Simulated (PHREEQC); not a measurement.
Predominance of Mn at 25 °C: total Mn 5e-08 mol/kgw, in an inert sodium salt; pH is set by adding NaOH or an inert acid, and the ionic strength runs from 0.0010 to 0.14 mol/kgw over the map. No CO2 enters from the air. The second axis is pe, inside the stability field of water, with full redox equilibrium. Only these solids could form: Pyrochroite, Pyrolusite, Manganite, Hausmannite, Bixbyite.  Each point names the form that holds most of the Mn.

Computed with PHREEQC (ion-association model, wateq4f.dat).

Task: At pe = -3, how does the predominant form change with pH (grid from 4 to 13, step 1)?

Result: Mn+2 at pH 4 to 10; MnOH+ at pH 11; Hausmannite (solid) at pH 12 to 13.

Task: At pe = 11, how does the predominant form change with pH (grid from 1 to 9, step 1)?

Result: Mn+2 at pH 1 to 6; Pyrolusite (solid) at pH 7 to 9.

Phases and species missing from the database can't appear, and slow reactions may keep a real system off this map.
